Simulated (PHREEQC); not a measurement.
Make-up at 25 °C: 0.0038 mol/kgw NH4Cl, 0.097 mol/kgw Na2SeO4, 0.0066 mol/kgw Li2SO4 and 0.0018 mol/kgw K2SiO3. Closed to the air; pH follows from the charge balance.

Model: ion-association model, wateq4f.dat, run in PHREEQC.

**Question.** Give the saturation index SI = log(IAP/K) of Halite (NaCl), SiO2(a) (SiO2), before anything precipitates. Which could form?

**Answer.** Halite -5.03; SiO2(a) -0.33. All of them are undersaturated. (pH 9.70.)
